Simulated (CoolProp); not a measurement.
The fluid at 478.09 K and 21.1 MPa is throttled through a valve to 6.17 MPa with no heat exchange. The same conditions are run with several fluids, on thermodynamics alone (safety and materials aside).

Model: reference Helmholtz-energy equation of state of each fluid (methanol: de Reuck 1993; n-dodecane: Lemmon 2004; water: Wagner 2002; dimethyl carbonate: Zhou 2011; tetradecamethylhexasiloxane (MD4M): Thol 2019), in CoolProp.

```tsv
fluid	temperature change (K)	final density (kg/m³)
methanol	?	560
n-dodecane	+3.8	615
water	+1.4	861
dimethyl carbonate	+0.6	?
tetradecamethylhexasiloxane (MD4M)	?	726
```

**Question.** Some entries are withheld; supply them.

**Answer.** 
- methanol, temperature change (K): -3.5
- dimethyl carbonate, final density (kg/m³): 804
- tetradecamethylhexasiloxane (MD4M), temperature change (K): +4.6
